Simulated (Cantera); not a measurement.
## Equilibrium for sublimation and decomposition of ceramics: SiC + H2

A closed system holds: 1 mol SiC, a varied amount of H2, at 0.0310 bar.

Equilibrium computed with Cantera from the NASA thermochemical tables; the gas is ideal and each condensed phase is pure. Candidate condensed phases: C, C6H6, C7H8, C8H18, Si, SiC; 87 gas species. The numbers say what is thermodynamically allowed, not how fast it happens.

Stable condensed phases:

```
T in K \ n(H2) in mol
         0.17 0.37 0.57 0.77 0.97  1.2  1.4  1.6  1.8    2  2.2
   2750     A    A    B    B    B    B    B    B    B    B    B
   2675     A    A    A    A    A    A    A    A    B    B    B
   2600     A    A    A    A    A    A    A    A    A    A    A
   2525     A    A    A    A    A    A    A    A    A    A    A
   2450     A    A    A    A    A    A    A    A    A    A    A
   2375     C    C    C    C    C    C    C    C    C    C    C
   2300     C    C    C    C    C    C    C    C    C    C    C
   2225     C    C    C    C    C    C    C    C    C    C    C
   2150     C    C    C    C    C    C    C    C    C    C    C
   2075     C    C    C    C    C    C    C    C    C    C    C
   2000     C    C    C    C    C    C    C    C    C    C    C
   1925     C    C    C    C    C    C    C    C    C    C    C
```

A: C + SiC; B: C; C: SiC.
